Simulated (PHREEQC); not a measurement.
Dissolve 0.0026 mol HF, 0.00051 mol NH4HF2 and 0.00025 mol H2SiF6 per kg of water at 24 °C. Closed to the air; pH follows from the charge balance.

Model: ion-association model, phreeqc.dat, run in PHREEQC.

Q: Give the saturation index SI = log(IAP/K) of Chalcedony (SiO2), SiO2(a) (SiO2), Quartz (SiO2), before anything precipitates. Which could form?

A: Chalcedony -1.37; SiO2(a) -2.21; Quartz -0.94. All of them are undersaturated. (pH 2.90.)

SiF6-2 is the database's only silicon fluoride.

A positive SI says that a solid can form, not how fast.
